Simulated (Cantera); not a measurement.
Feed: 1 mol acetone, 1.5 mol CO2, equilibrated at 2050 K and 55.0 bar.

Method: chemical equilibrium by Gibbs-energy minimisation in Cantera with the NASA 1993 tables (ideal gas, pure condensed phases). Candidate condensed phases: C, C6H6, C7H8, C8H18, H2O; 110 gas species. The feed counts by its element totals alone. The ideal-gas law is rough above about 30 bar. Equilibrium is a limit: real reactors are often held back by kinetics, nucleation or transport.

Base state: CO 0.572, H2 0.422, CH4 0.00364, H2O 0.00128, C2H2 (acetylene) 0.000448, CO2 0.000365, H 0.000199, C2H4 5.32e-5 (mole fractions); condensed: C(graphite).

### Question
What changes in the equilibrium state with this change: temperature from 2050 K to 725 K?

### Answer
```
species             before    after
----------------  --------  -------
H2O                0.00128    0.500
CO2               0.000365    0.313
CH4                0.00364    0.161
CO                   0.572  0.00198
H2                   0.422   0.0239
C2H2 (acetylene)  0.000448    <1e-9
H                 0.000199    <1e-9
CH3                3.37e-5    <1e-9
C2H4               5.32e-5  2.98e-9
C(graphite), mol     0.479     2.81
```
